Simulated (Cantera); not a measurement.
A Cantera script and what it prints.

```python
import numpy as np
import cantera as ct

gas_names = """
    N2O NO N
""".split()
cond_names = """
    Ti4O7(s) Ti4O7(L) TiO(a) TiO(b) TiO(L) Ti3O5(a) Ti3O5(b) Ti3O5(L) Ti2O3(a) Ti2O3(b) Ti2O3(L)
""".split()


# ... load() reads the species with a 1 bar reference pressure and builds the phases ...
species = {s.name: s for s in load("nasa_gas.yaml", gas_names) + load("nasa_condensed.yaml", cond_names)}
# Each term lists the table entries of one substance; the one whose range holds T is used.
reactions = {
    'Ti4O7 + 3 N2O(g) = 4 TiO + 6 NO(g)':
        [(-1, ['Ti4O7(s)', 'Ti4O7(L)']), (-3, ['N2O']), (4, ['TiO(a)', 'TiO(b)', 'TiO(L)']), (6, ['NO'])],
    '2 Ti3O5 + N(g) = NO(g) + 3 Ti2O3':
        [(-2, ['Ti3O5(a)', 'Ti3O5(b)', 'Ti3O5(L)']), (-1, ['N']), (1, ['NO']), (3, ['Ti2O3(a)', 'Ti2O3(b)', 'Ti2O3(L)'])],
}


def pick(names, T):
    return next(species[n] for n in names if species[n].thermo.min_temp <= T <= species[n].thermo.max_temp)


results = []
for label, terms in reactions.items():
    print(label)
    print("     T/K   dH/kJ  dS/(J/K)   dG/kJ   log10 K")
    for T in [400, 600, 800, 1000, 1200, 1400, 1600]:
        used = [(nu, pick(names, T)) for nu, names in terms]
        dH = sum(nu * s.thermo.h(T) for nu, s in used) / 1e6
        dS = sum(nu * s.thermo.s(T) for nu, s in used) / 1e3
        dG = dH - T * dS / 1e3
        logK = -dG * 1e6 / (ct.gas_constant * T * np.log(10))
        results.append((label, T, dH, dS, dG, logK, [s.name for _, s in used]))
        print(f"{T:8g} {dH:8.1f} {dS:8.1f} {dG:8.1f} {logK:8.2f}")
```

It prints:

```
Ti4O7 + 3 N2O(g) = 4 TiO + 6 NO(g)
     T/K   dH/kJ  dS/(J/K)   dG/kJ   log10 K
     400   1536.9    545.6   1318.7  -172.20
     600   1533.0    538.0   1210.3  -105.36
     800   1527.7    530.3   1103.5   -72.05
    1000   1523.0    525.1    998.0   -52.13
    1200   1519.8    522.1    893.3   -38.88
    1400   1535.0    534.1    787.2   -29.37
    1600   1535.4    534.4    680.4   -22.21
2 Ti3O5 + N(g) = NO(g) + 3 Ti2O3
     T/K   dH/kJ  dS/(J/K)   dG/kJ   log10 K
     400    -27.0     26.9    -37.8     4.93
     600    -43.7    -12.2    -36.4     3.17
     800    -35.1      0.2    -35.2     2.30
    1000    -27.4      8.8    -36.2     1.89
    1200    -21.9     13.9    -38.5     1.68
    1400    -19.2     16.0    -41.6     1.55
    1600    -19.5     15.8    -44.8     1.46
```

Source: NASA polynomial tables (part measured, part estimated), evaluated in Cantera. TiO: taken at fixed stoichiometry. Condensed species are held in their standard states even where they would react or evaporate.
